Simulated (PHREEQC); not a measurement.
Dissolve 0.019 mol/kgw H2SO4, 9.9e-05 mol/kgw CuSO4 and 0.13 mol/kgw MgSO4 at 12 °C. Closed to the air; pH follows from the charge balance.

The numbers come from PHREEQC with the ion-association model, wateq4f.dat.

Each row changes one thing in this solution. Precipitation was switched off in this run.

```json
[
 {"case": "as made", "pH": "1.91", "ionic strength (mol/kgw)": "0.291", "Mg+2 (mol/kgw)": "0.0697", "SO4-2 (mol/kgw)": "0.0664", "MgSO4 (mol/kgw)": "0.0603", "HSO4- (mol/kgw)": "0.0223", "SI of Epsomite (MgSO4:7H2O)": "-1.19", "SI of Chalcanthite (CuSO4:5H2O)": "-3.89"},
 {"case": "diluted 10-fold with water", "pH": "2.62", "ionic strength (mol/kgw)": "0.0402", "Mg+2 (mol/kgw)": "0.00915", "SO4-2 (mol/kgw)": "0.0100", "MgSO4 (mol/kgw)": "0.00385", "HSO4- (mol/kgw)": "…", "SI of Epsomite (MgSO4:7H2O)": "-2.40", "SI of Chalcanthite (CuSO4:5H2O)": "-5.08"},
 {"case": "H2SO4 from 0.019 to 0.0095 mol/kgw", "pH": "…", "ionic strength (mol/kgw)": "0.281", "Mg+2 (mol/kgw)": "0.0687", "SO4-2 (mol/kgw)": "0.0670", "MgSO4 (mol/kgw)": "0.0613", "HSO4- (mol/kgw)": "0.0113", "SI of Epsomite (MgSO4:7H2O)": "-1.18", "SI of Chalcanthite (CuSO4:5H2O)": "-3.88"},
 {"case": "CuSO4 from 9.9e-05 to 0.00099 mol/kgw", "pH": "1.91", "ionic strength (mol/kgw)": "0.293", "Mg+2 (mol/kgw)": "0.0696", "SO4-2 (mol/kgw)": "…", "MgSO4 (mol/kgw)": "0.0604", "HSO4- (mol/kgw)": "0.0224", "SI of Epsomite (MgSO4:7H2O)": "-1.19", "SI of Chalcanthite (CuSO4:5H2O)": "-2.89"},
 {"case": "0.13 mol/kgw SrBr2 added", "pH": "1.82", "ionic strength (mol/kgw)": "0.626", "Mg+2 (mol/kgw)": "0.0898", "SO4-2 (mol/kgw)": "0.0546", "MgSO4 (mol/kgw)": "0.0402", "HSO4- (mol/kgw)": "…", "SI of Epsomite (MgSO4:7H2O)": "-1.35", "SI of Chalcanthite (CuSO4:5H2O)": "-4.08"},
 {"case": "H2SO4 from 0.019 to 0.0038 mol/kgw", "pH": "2.62", "ionic strength (mol/kgw)": "0.275", "Mg+2 (mol/kgw)": "…", "SO4-2 (mol/kgw)": "0.0674", "MgSO4 (mol/kgw)": "0.0619", "HSO4- (mol/kgw)": "0.00453", "SI of Epsomite (MgSO4:7H2O)": "-1.17", "SI of Chalcanthite (CuSO4:5H2O)": "-3.88"}
]
```

**Question.** What belongs in the gaps?

**Answer.** 
- diluted 10-fold with water, HSO4- (mol/kgw): 0.00105
- H2SO4 from 0.019 to 0.0095 mol/kgw, pH: 2.21
- CuSO4 from 9.9e-05 to 0.00099 mol/kgw, SO4-2 (mol/kgw): 0.0668
- 0.13 mol/kgw SrBr2 added, HSO4- (mol/kgw): 0.0181
- H2SO4 from 0.019 to 0.0038 mol/kgw, Mg+2 (mol/kgw): 0.0680

Species that the database lacks are ignored. Some of these states are supersaturated (in Celestite, for instance). At this temperature some constants are extrapolated from 25 °C, and those without enthalpy data are left unchanged.
